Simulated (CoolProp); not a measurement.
A single-stage vapour-compression cycle with the fluid: evaporating at 241.15 K (dew point), condensing at 272.15 K (bubble point), superheat 10 K, subcooling 8 K, compressor efficiency 0.6, no pressure losses. The same conditions are run with several fluids, on thermodynamics alone (safety and materials aside).

Values from CoolProp's reference Helmholtz-energy equation of state of each fluid (ethane: Bücker 2006; CHF3 (R23): Penoncello 2003; R1336mzz(E): Akasaka 2023; fluoroethane (R161): Wu 2012; CH2F2 (R32): Tillner-Roth 1997; R1234yf: Lemmon 2022).

Problem. Rank ethane, CHF3 (R23), R1336mzz(E), fluoroethane (R161), CH2F2 (R32), R1234yf by cooling COP, highest first.

Solution. R1336mzz(E) (4.40), R1234yf (4.36), fluoroethane (R161) (4.29), CH2F2 (R32) (4.13), ethane (3.91), CHF3 (R23) (3.85)

| fluid | pressure ratio | discharge temperature (K) | refrigerating effect (kJ/kg) | volumetric capacity (kJ/m³) |
|---|---|---|---|---|
| ethane | 2.33 | 312.9 | 343 | 5790 |
| CHF3 (R23) | 2.58 | 319.2 | 165 | 6100 |
| R1336mzz(E) | 4.87 | 296.8 | 153 | 174 |
| fluoroethane (R161) | 3.25 | 328.3 | 383 | 1190 |
| CH2F2 (R32) | 3.13 | 348.9 | 331 | 2210 |
| R1234yf | 3.37 | 298.5 | 162 | 829 |
